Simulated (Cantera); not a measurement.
A perfectly stirred reactor is fed with 1.64 % C2H4, 8.94 % O2, 89.4 % N2, equivalence ratio 0.55, at 7500 Torr; it is adiabatic with a 723 K inlet, and is followed from long to short residence time, starting on the burning branch (τ in s: 0.036, 0.018, 0.0092, 0.0047, 0.0023, 0.0012, 0.0006, 0.0003, 0.00015, 7.7e-05, 3.9e-05, 2e-05).

Model: GRI-Mech 3.0 (53 species, 325 reactions), integrated in Cantera. GRI-Mech 3.0 was tuned for natural gas; its chemistry of ethylene as a main component is partial and can be far from experiment.

x: mole fraction; the columns are a selection and need not sum to one.

| τ (s) | T (K) | x C2H4 | x O2 | x HO2 | x H | x NO | x CH2O |
|---|---|---|---|---|---|---|---|
| 0.036 | 1347 | 6.07e-5 | 0.0412 | 1.41e-5 | 5.11e-7 | 2.99e-7 | 4.83e-6 |
| 0.018 | 1334 | 0.000107 | 0.0420 | 2.31e-5 | 9.32e-7 | 1.78e-7 | 9.92e-6 |
| 0.0092 | 1308 | 0.000211 | 0.0436 | 3.73e-5 | 1.54e-6 | 6.59e-8 | 2.19e-5 |
| 0.0047 | 1230 | (withheld) | (withheld) | (withheld) | (withheld) | (withheld) | (withheld) |
| 0.0023 | 723 | 0.0164 | 0.0894 | <1e-12 | <1e-12 | <1e-12 | <1e-12 |
| 0.0012 | 723 | 0.0164 | 0.0894 | <1e-12 | <1e-12 | <1e-12 | <1e-12 |
| 0.00060 | 723 | 0.0164 | 0.0894 | <1e-12 | <1e-12 | <1e-12 | <1e-12 |
| 0.00030 | 723 | 0.0164 | 0.0894 | <1e-12 | <1e-12 | <1e-12 | <1e-12 |
| 0.00015 | 723 | 0.0164 | 0.0894 | <1e-12 | <1e-12 | <1e-12 | <1e-12 |
| 7.7e-5 | 723 | 0.0164 | 0.0894 | <1e-12 | <1e-12 | <1e-12 | <1e-12 |
| 3.9e-5 | 723 | 0.0164 | 0.0894 | <1e-12 | <1e-12 | <1e-12 | <1e-12 |
| 2.0e-5 | 723 | 0.0164 | 0.0894 | <1e-12 | <1e-12 | <1e-12 | <1e-12 |

Task: What belongs in the gaps?

Result: 
- 0.0047, x C2H4: 0.000776
- 0.0047, x O2: 0.0487
- 0.0047, x HO2: 6.74e-5
- 0.0047, x H: 1.83e-6
- 0.0047, x NO: 4.06e-9
- 0.0047, x CH2O: 7.44e-5
